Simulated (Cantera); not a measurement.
Mixture: C2H4 : O2 : N2 = 1 : 6.38 : 34.5 (molar parts), at 0.642 atm, adiabatic and at constant volume. Ignition delay is the time to a rise of 400 K.

Cantera simulation using GRI-Mech 3.0 (53 species, 325 reactions); the numbers are that mechanism's predictions, not measurements. GRI-Mech 3.0 was tuned for natural gas; its chemistry of ethylene as a main component is partial and can be far from experiment. Where the delays flatten at high temperature, the 400 K rule measures the pace of heat release, not the induction time.

Problem. What does this change do: O2 6.38 to 11 parts?

Solution. 
```json
[
 {"quantity": "delay at 1300 K", "before": "0.207 ms", "after": "0.186 ms"},
 {"quantity": "delay at 1500 K", "before": "77.8 µs", "after": "72.7 µs"},
 {"quantity": "delay at 1700 K", "before": "40.1 µs", "after": "38.2 µs"},
 {"quantity": "delay at 1900 K", "before": "24.0 µs", "after": "24.7 µs"}
]
```

Problem. What does this change do: pressure from 0.642 atm to 24.7 atm?

Solution. 
```
quantity                                               before      after
--------------------------------------------------  ---------  ---------
delay at 1300 K                                      0.207 ms   0.187 ms
delay at 1500 K                                       77.8 µs    6.89 µs
delay at 1700 K                                       40.1 µs    1.67 µs
delay at 1900 K                                       24.0 µs   0.798 µs
apparent activation energy between 1800 and 2000 K  66 kJ/mol  91 kJ/mol
```
The pressure lies above the range GRI-Mech 3.0 was tuned for (to about 10 atm).
